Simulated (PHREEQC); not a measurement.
Predominance of Fe at 40 °C: total Fe 5e-06 mol/kgw, Cl 0.011, in an inert sodium salt; pH is set by adding NaOH or an inert acid, and the ionic strength runs from 0.034 to 0.17 mol/kgw over the map. No CO2 enters from the air. The second axis is log10 of total F in mol/kgw; Fe is present as Fe(3), under 0.21 atm of O2. Only these solids could form: Goethite.  Each point names the form that holds most of the Fe.

All values are PHREEQC results (ion-association model, wateq4f.dat), not measurements.

```
log total F | pH from 1 to 9 in steps of 0.5
  -2.6 | C C D D E A A A A A A A A A A A A
 -3.02 | C C D A A A A A A A A A A A A A A
 -3.43 | C C C A A A A A A A A A A A A A A
 -3.85 | B C A A A A A A A A A A A A A A A
 -4.27 | B B A A A A A A A A A A A A A A A
 -4.68 | B B A A A A A A A A A A A A A A A
  -5.1 | B B A A A A A A A A A A A A A A A
 -5.52 | B B A A A A A A A A A A A A A A A
 -5.93 | B B A A A A A A A A A A A A A A A
 -6.35 | B B A A A A A A A A A A A A A A A
 -6.77 | B B A A A A A A A A A A A A A A A
 -7.18 | B B A A A A A A A A A A A A A A A
  -7.6 | B B A A A A A A A A A A A A A A A
```

Key: A = Goethite (solid), B = Fe+3, C = FeF+2, D = FeF2+, E = FeF3 (aq).

Phases and species missing from the database can't appear, and slow reactions may keep a real system off this map. Away from 25 °C the constants follow the database's enthalpies or fits; those with neither stay at their 25 °C values. Fluoro complexes past AlF4- and FeF3 are missing from the database.
